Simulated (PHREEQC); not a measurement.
Make-up at 25 °C: 0.0036 mol Cu(NO3)2 and 0.0076 mol HBF4 per kg of water. Closed to the air; pH follows from the charge balance.

The numbers come from PHREEQC with the ion-association model, wateq4f.dat.

**Question.** Give the saturation index SI = log(IAP/K) of CuF2:2H2O (CuF2:2H2O), Tenorite (CuO), before anything precipitates. Which could form?

**Answer.** CuF2:2H2O -4.65; Tenorite -5.87. All of them are undersaturated. (pH 2.21.)

Real BF4- forms and hydrolyses slowly; the run takes it at equilibrium.
